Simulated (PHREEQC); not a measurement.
Part of a PHREEQC output (ion-association model, phreeqc.dat) (species under 1e-09 mol/kgw left out):

```
Initial solution 1.

-----------------------------Solution composition------------------------------

	Elements           Molality       Moles

	Br                2.900e-04   2.900e-04
	K                 2.900e-04   2.900e-04
	N(5)              1.402e-01   1.402e-01
	Pb                1.100e-03   1.100e-03
	Zn                6.900e-02   6.900e-02

----------------------------Description of solution----------------------------

                                       pH  =   5.340      Charge balance
                                       pe  =   4.000
    Specific Conductance (µS/cm,  20°C)  = 11127
                        Density (g/cm³)  =   1.00919
                               Volume (L)  =   1.00424
                        Activity of water  =   0.996
                 Ionic strength (mol/kgw)  =   2.098e-01
                       Mass of water (kg)  =   1.000e+00
                 Total alkalinity (eq/kg)  =   4.616e-17
                       Temperature (°C)  =  20.00
                  Electrical balance (eq)  =   2.346e-17
 Percent error, 100*(Cat-|An|)/(Cat+|An|)  =   0.00
                               Iterations  =   7
                                  Total H  = 1.110124e+02
                                  Total O  = 5.592682e+01

----------------------------Distribution of species----------------------------

                                               Log       Log       Log    mole V
   Species          Molality    Activity  Molality  Activity     Gamma  cm³/mol

   H+              5.738e-06   4.573e-06    -5.241    -5.340    -0.099      0.00
   OH-             2.116e-09   1.492e-09    -8.674    -8.826    -0.152     -3.72
   H2O             5.551e+01   9.964e-01     1.744    -0.002     0.000     18.05
Br            2.900e-04
   Br-             2.855e-04   1.977e-04    -3.544    -3.704    -0.160     24.67
   PbBr+           3.059e-06   2.283e-06    -5.514    -5.641    -0.127     (0)
   ZnBr+           1.421e-06   1.060e-06    -5.848    -5.975    -0.127     (0)
K             2.900e-04
   K+              2.900e-04   2.059e-04    -3.538    -3.686    -0.149      9.17
N(5)          1.402e-01
   NO3-            1.398e-01   9.677e-02    -0.855    -1.014    -0.160     29.39
   PbNO3+          4.088e-04   3.051e-04    -3.389    -3.516    -0.127     (0)
Pb            1.100e-03
   Pb+2            6.868e-04   2.131e-04    -3.163    -3.671    -0.508    -14.62
   PbNO3+          4.088e-04   3.051e-04    -3.389    -3.516    -0.127     (0)
   PbBr+           3.059e-06   2.283e-06    -5.514    -5.641    -0.127     (0)
   PbOH+           1.213e-06   9.056e-07    -5.916    -6.043    -0.127     (0)
   Pb2OH+3         6.012e-08   4.321e-09    -7.221    -8.364    -1.143     (0)
Zn            6.900e-02
   Zn+2            6.899e-02   2.039e-02    -1.161    -1.691    -0.529    -24.17
   ZnOH+           4.439e-06   3.313e-06    -5.353    -5.480    -0.127     (0)
   ZnBr+           1.421e-06   1.060e-06    -5.848    -5.975    -0.127     (0)
   Zn(OH)2         1.161e-08   1.219e-08    -7.935    -7.914     0.021     (0)

------------------------------Saturation indices-------------------------------

  Phase               SI** log IAP   log K(293 K,   1 atm)

  H2(g)           -18.72    -21.81   -3.09  H2
  H2O(g)           -1.64     -0.00    1.63  H2O
  O2(g)           -47.55    -50.41   -2.85  O2
  Pb(OH)2          -1.32      7.01    8.32  Pb(OH)2
  Zn(OH)2(e)       -2.51      8.99   11.50  Zn(OH)2

**For a gas, SI = log10(fugacity). Fugacity = pressure * phi / 1 atm.
  For ideal gases, phi = 1.
```

What share of the Pb does its main species hold, and what mean charge does dissolved Pb carry?

Pb+2 holds 62 % of the Pb; over all its species the charge per Pb is 1.62.

This is a speciation only: nothing precipitates in the calculation. Rows of some solids may be left out of the saturation table. The pe isn't typed and stays at its default of 4, so the indices of metals, sulfur and redox gases mean little.
